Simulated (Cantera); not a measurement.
A perfectly stirred reactor is fed with CH₄ : O₂ : N₂ = 1 : 2.13 : 8 (molar parts), equivalence ratio 0.94, at 4.93 atm; it is adiabatic with a 775 K inlet, and is followed from long to short residence time, starting on the burning branch (τ in s: 0.37, 0.12, 0.042, 0.014, 0.0047, 0.0016, 0.00054, 0.00018, 6.1e-05, 2e-05, 6.9e-06).

Model: GRI-Mech 3.0 (53 species, 325 reactions), integrated in Cantera.

One state of this run: T (K) = 2470; x CH₄ = 2.63e-6; x O₂ = 0.0148; x N₂O = 6.53e-7; x C₂H₄ = 1.04e-10; x CH₂CO = 8.91e-10; x H₂O₂ = 3.11e-7; x HO₂ = 3.62e-6. x: mole fraction; the columns are a selection and need not sum to one.

Q: Which value of τ (s) does it belong to?
(A) 0.042
(B) 0.00018
(C) 0.014
(D) 6.1e-5

A: C, 0.014
